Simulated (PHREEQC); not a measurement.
Buffer: speciation

Dissolve 64 mmol/kgw NaHSO4, 0.15 mmol/kgw Na2B4O7 and 3.6 mmol/kgw KCl at 25 °C. Closed to the air; pH follows from the charge balance.

Equilibrium calculation in PHREEQC: ion-association model, phreeqc.dat.

Each row changes one thing in this solution. No solid was allowed to form.

```json
[
 {"case": "as made", "pH": "1.59", "ionic strength (mol/kgw)": "0.125", "Na+ (mol/kgw)": "0.0613"},
 {"case": "KCl left out", "pH": "1.59", "ionic strength (mol/kgw)": "0.121", "Na+ (mol/kgw)": "0.0612"},
 {"case": "NaHSO4 from 0.064 to 0.0064 mol/kgw", "pH": "2.37", "ionic strength (mol/kgw)": "0.0198", "Na+ (mol/kgw)": "0.00661"},
 {"case": "diluted 5-fold with water", "pH": "2.12", "ionic strength (mol/kgw)": "___", "Na+ (mol/kgw)": "0.0126"},
 {"case": "diluted 100-fold with water", "pH": "___", "ionic strength (mol/kgw)": "0.00189", "Na+ (mol/kgw)": "0.000641"},
 {"case": "Na2B4O7 from 0.00015 to 1.5e-05 mol/kgw", "pH": "1.59", "ionic strength (mol/kgw)": "0.125", "Na+ (mol/kgw)": "0.0610"},
 {"case": "NaHSO4 replaced by NaHCO3 at the same molality", "pH": "___", "ionic strength (mol/kgw)": "0.0669", "Na+ (mol/kgw)": "0.0626"},
 {"case": "0.0044 mol/kgw Sr(OH)2 added", "pH": "1.67", "ionic strength (mol/kgw)": "0.129", "Na+ (mol/kgw)": "___"},
 {"case": "KCl from 0.0036 to 0.00396 mol/kgw", "pH": "1.59", "ionic strength (mol/kgw)": "0.125", "Na+ (mol/kgw)": "0.0613"}
]
```

Question: What belongs in the gaps?

Answer: 
- diluted 5-fold with water, ionic strength (mol/kgw): 0.0306
- diluted 100-fold with water, pH: 3.24
- NaHSO4 replaced by NaHCO3 at the same molality, pH: 8.12
- 0.0044 mol/kgw Sr(OH)2 added, Na+ (mol/kgw): 0.0611

Some of these states are supersaturated (in Celestite, for instance).
